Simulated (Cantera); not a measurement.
A perfectly stirred reactor is fed with C2H6 : O2 : N2 = 1 : 3.76 : 14.2 (molar parts), equivalence ratio 0.93, at 9750 Torr; it is adiabatic with a 425 K inlet, and is followed from long to short residence time, starting on the burning branch (τ in s: 0.13, 0.039, 0.011, 0.0033, 0.00096, 0.00028, 8.1e-05, 2.3e-05, 6.8e-06).

Detailed kinetics in Cantera: GRI-Mech 3.0 (53 species, 325 reactions). The pressure lies above the range GRI-Mech 3.0 was tuned for (to about 10 atm).

Q: What does this change do: inlet temperature 425 to 600 K?

A: 
```tsv
quantity	before	after
blow-out, bracketed by the residence times tried	burning at 23.0 µs, out at 6.80 µs	burning at 23.0 µs, out at 6.80 µs
x(C2H6) at τ = 0.130 s	2.37e-8	1.40e-8
x(O2) at τ = 0.130 s	0.0131	0.0135
x(OH) at τ = 0.130 s	0.00252	0.00363
x(CH4) at τ = 0.130 s	6.52e-8	3.61e-8
x(NO) at τ = 0.130 s	0.00310	0.00448
x(C2H6) at τ = 0.960 ms	2.81e-6	1.76e-6
x(O2) at τ = 0.960 ms	0.0164	0.0168
x(OH) at τ = 0.960 ms	0.00346	0.00444
x(CH4) at τ = 0.960 ms	3.57e-6	2.77e-6
x(NO) at τ = 0.960 ms	0.000401	0.000841
```

Q: What does this change do: pressure from 9750 Torr to 465 Torr?

A: 
```
quantity                                                                      before                                after
------------------------------------------------  ----------------------------------  -----------------------------------
blow-out, bracketed by the residence times tried  burning at 23.0 µs, out at 6.80 µs  burning at 0.280 ms, out at 81.0 µs
x(C2H6) at τ = 0.130 s                                                       2.37e-8                              2.12e-7
x(O2) at τ = 0.130 s                                                          0.0131                               0.0175
x(OH) at τ = 0.130 s                                                         0.00252                              0.00511
x(CH4) at τ = 0.130 s                                                        6.52e-8                              2.15e-7
x(NO) at τ = 0.130 s                                                         0.00310                              0.00168
x(C2H6) at τ = 0.960 ms                                                      2.81e-6                              1.96e-5
x(O2) at τ = 0.960 ms                                                         0.0164                               0.0295
x(OH) at τ = 0.960 ms                                                        0.00346                              0.00883
x(CH4) at τ = 0.960 ms                                                       3.57e-6                              4.17e-6
x(NO) at τ = 0.960 ms                                                       0.000401                              8.28e-5
```
